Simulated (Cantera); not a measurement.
Charge: 1 mol Si₃N₄, 1.4 mol CO₂, 280 mol N₂, held at 1198.15 K and 1400 Pa.

Cantera equilibrium calculation (NASA polynomials, part measured and part estimated; ideal gas, pure solids and liquids). Candidate condensed phases: C, Si, SiC, SiO₂, Si₂N₂O, Si₃N₄; 34 gas species. Equilibrium is a limit: real reactors are often held back by kinetics, nucleation or transport.

Base state: N₂ 0.995, CO 0.00461 (mole fractions); condensed: C(graphite) + Si₂N₂O(s).

### Question
What changes in the equilibrium state with this change: temperature from 1198.15 K to 1500 K?

### Answer
```tsv
species	before	after
N₂	0.995	0.995
CO	0.00461	0.00472
SiO	3.59e-9	1.98e-5
C(graphite), mol	0.100	0
Si₂N₂O(s), mol	1.50	1.46
SiC(s), mol	0	0.0685
```
Mutual solubility and eutectic melting of coexisting phases are not modelled.

### Question
What changes in the equilibrium state with this change: Si₃N₄ replaced by SiC?

### Answer
```json
[
 {"species": "N₂", "before": "0.995", "after": "0.992"},
 {"species": "CO", "before": "0.00461", "after": "0.00816"},
 {"species": "C(graphite), mol", "before": "0.100", "after": "0.100"},
 {"species": "Si₂N₂O(s), mol", "before": "1.50", "after": "0.500"}
]
```
N₂ is the only nitrogen source here; it is nearly inert below about 1500 K, so the nitride shown seldom forms there in practice.
